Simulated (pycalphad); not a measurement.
Computed with pycalphad from the COST 507 light-alloy database (1999), at 1 atm. These are 1990s assessments: newer ones move some temperatures and phases.

Problem. Which phases does Al-20 at.% Ti hold at 1207 °C, with what compositions and amounts?

Solution. LIQUID with 6.8 at.% Ti and AL3M_D022 with 25.1 at.% Ti. The lever rule gives (20 − 6.8)/(25.1 − 6.8) = 0.72 of AL3M_D022 and 0.28 of LIQUID.

Problem. Which phases does Al-6 at.% Ti hold at 297 °C, with what compositions and amounts?

Solution. FCC_A1 with 0.04 at.% Ti and AL3M_D022 with 25.0 at.% Ti. The lever rule gives (6 − 0.0)/(25.0 − 0.0) = 0.24 of AL3M_D022 and 0.76 of FCC_A1.

Problem. Which phases does Al-37 at.% Ti hold at 752 °C, with what compositions and amounts?

Solution. AL2TI with 33.3 at.% Ti and ALTI with 41.3 at.% Ti. The lever rule gives (37 − 33.3)/(41.3 − 33.3) = 0.46 of ALTI and 0.54 of AL2TI.

Problem. Which phases does Al-83 at.% Ti hold at 717 °C, with what compositions and amounts?

Solution. ALM_D019 with 78.8 at.% Ti and HCP_A3 with 86.0 at.% Ti. The lever rule gives (83 − 78.8)/(86.0 − 78.8) = 0.58 of HCP_A3 and 0.42 of ALM_D019.

Database names, with the compositions (at.%) that they take in these runs: ALTI: Al 48-62 Ti 38-52; AL3M_D022: Al 73-75 Ti 25-27; AL2TI: Al 67 Ti 33; ALM_D019: Ti 60-79 Al 21-40. FCC_A1 is fcc; HCP_A3 is hcp.
